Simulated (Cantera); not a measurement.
**CCl₄ + CH₄ (fluorocarbon and chlorocarbon gases)**

A closed system holds: 1 mol CCl₄, 0.4 mol CH₄, held at 1377 °C and 37.0 mbar.

Method: chemical equilibrium by Gibbs-energy minimisation in Cantera with the NASA 1993 tables (ideal gas, pure condensed phases). Candidate condensed phases: C, C₆H₆, C₇H₈, C₈H₁₈; 91 gas species. Kinetics and transport are ignored.

The x(HCl) comes out as 0.476 and the x(Cl) is 0.333. The x(Cl₂) is 0.191 and the x(C₂Cl₂) comes out as 8.32e-6. The n(C(graphite)) is 1.40 mol. The gas amount is 3.359 mol.
